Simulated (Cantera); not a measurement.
**Ignition delay**

Mixture: C2H4 : O2 : N2 = 1 : 2 : 7.52 (molar parts), equivalence ratio 1.5, at 1.68 atm, adiabatic and at constant pressure. Ignition delay is the time to a rise of 400 K.

Cantera simulation using GRI-Mech 3.0 (53 species, 325 reactions); the numbers are that mechanism's predictions, not measurements. GRI-Mech 3.0 was tuned for natural gas; its chemistry of ethylene as a main component is partial and can be far from experiment.

```
T0 (K)  delay (ms)
------  ----------
1050          56.2
1150          2.27
1250         0.185
1350        0.0468
1450        0.0233
1550        0.0145
1650        0.0101
1750       0.00749
1850       0.00579
1950       0.00460
```

| Quantity | Result |
|---|---|
| apparent activation energy between 1750 and 1950 K | 69 kJ/mol |
